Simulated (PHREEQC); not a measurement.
Consider water at 25 °C with 0.07 mol/kgw FeCl3 and 0.037 mol/kgw Na2SeO4. Closed to the air; pH follows from the charge balance.

The numbers come from PHREEQC with the ion-association model, wateq4f.dat.

Give the saturation index SI = log(IAP/K) of Halite (NaCl), Hematite (Fe2O3), Goethite (FeOOH), Fe(OH)3(a) (Fe(OH)3), before anything precipitates. Which could form?

Halite -3.80; Hematite +10.46; Goethite +4.23; Fe(OH)3(a) -1.67. Supersaturated: Hematite, Goethite. (pH 1.99.)
